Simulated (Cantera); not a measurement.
What does this Cantera script print?

```python
import numpy as np
import cantera as ct

gas_names = """
    C CCL CCLF3 CCL2 CCL2F2 CCL3 CCL3F CCL4 CF CF2 CF3 CF4 C2 C2CL2 C2CL4 C2CL6 C2F2 C2F4 C3 C4 C5 CL
    CLF CLF3 CL2 F F2
""".split()
cond_names = """
    C(gr)
""".split()


def load(file, names, dense=False):
    # The tables refer to 1 bar. Condensed volumes are neglected.
    table = {s.name: s for s in ct.Species.list_from_file(file)}
    out = []
    for n in names:
        d = dict(table[n].input_data)
        d["thermo"] = dict(d["thermo"], **{"reference-pressure": 1e5})
        if dense:
            d["equation-of-state"] = {"model": "constant-volume", "density": "1e6 g/cm^3"}
        out.append(ct.Species.from_dict(d))
    return out


gas = ct.Solution(thermo="ideal-gas", species=load("nasa_gas.yaml", gas_names))
cond = {s.name: ct.Solution(thermo="fixed-stoichiometry", species=[s], name=s.name)
        for s in load("nasa_condensed.yaml", cond_names, dense=True)}
atoms = {
    'CCl4': {'C': 1, 'CL': 4},
    'F2': {'F': 2},
}
top_T = {'C(gr)': 4500}  # K; cautious upper limits of use, not melting points


def equilibrate(T, P, feed):
    n = {}
    for name, mol in feed.items():
        for a, k in atoms[name].items():
            n[a] = n.get(a, 0.0) + k * mol
    gas.TPX = T, P, n
    mass = sum(n.values()) * gas.mean_molecular_weight
    gas.equilibrate("TP")
    valid = [c for c in cond.values() if c.min_temp <= T <= top_T.get(c.name, c.max_temp)]
    mix = ct.Mixture([(gas, mass / gas.mean_molecular_weight)] + [(c, 0.0) for c in valid])
    mix.T, mix.P = T, P
    mix.equilibrate("TP", solver="vcs", rtol=1e-11, max_steps=5000)
    return mix


results = []
feed = {'CCl4': 1, 'F2': 1.9}  # mol
P = 10000  # Pa
for T in [1500, 1575, 1650, 1725, 1800, 1875, 1950, 2025, 2100, 2175, 2250, 2325, 2400, 2475]:
    mix = equilibrate(T, P, feed)
    results.append((T, P, feed, dict(zip(mix.species_names, mix.species_moles))))

top = {s: max(r[3][s] / sum(r[3][g] for g in gas_names) for r in results) for s in gas_names}
cols = sorted((s for s in top if top[s] > 1e-06), key=lambda s: -top[s])[:5]
seen = [c for c in cond_names if any(r[3].get(c, 0) > 1e-12 for r in results)]
print("log10 of partial pressures in bar; condensed amounts in mol")
print(f"{'T/K':>10s}" + "".join(f"{s[:9]:>10s}" for s in cols + seen))
for T, P, feed, n in results:
    ng = sum(n[g] for g in gas_names)
    print(f"{T:10.4g}" + "".join(f"{np.log10(max(n[s] / ng * P / 1e5, 1e-99)):10.3f}" for s in cols)
          + "".join(f"{n.get(c, 0):10.4g}" for c in seen))
```

It prints:

```
log10 of partial pressures in bar; condensed amounts in mol
       T/K        CL       CL2       CF4         F       CF2     C(gr)
      1500    -1.862    -1.257    -1.547    -6.092    -5.143   0.02915
      1575    -1.678    -1.306    -1.563    -5.571    -4.688    0.0305
      1650    -1.523    -1.378    -1.584    -5.099    -4.279   0.03174
      1725    -1.397    -1.474    -1.609    -4.669    -3.909   0.03247
      1800    -1.300    -1.599    -1.638    -4.276    -3.573    0.0319
      1875    -1.229    -1.753    -1.667    -3.916    -3.266    0.0286
      1950    -1.182    -1.929    -1.695    -3.583    -2.985   0.02039
      2025    -1.152    -2.123    -1.726    -3.276    -2.727  0.004304
      2100    -1.136    -2.324    -1.751    -2.926    -2.616         0
      2175    -1.129    -2.530    -1.782    -2.603    -2.514         0
      2250    -1.132    -2.739    -1.830    -2.327    -2.387         0
      2325    -1.143    -2.952    -1.907    -2.095    -2.248         0
      2400    -1.161    -3.168    -2.032    -1.905    -2.115         0
      2475    -1.184    -3.383    -2.227    -1.760    -2.003         0
```

These are equilibrium values from Cantera (NASA tables, ideal gas, pure condensed phases), not measurements of a reactor. Gases not in the tables: C2F6 and larger saturated fluorocarbons.
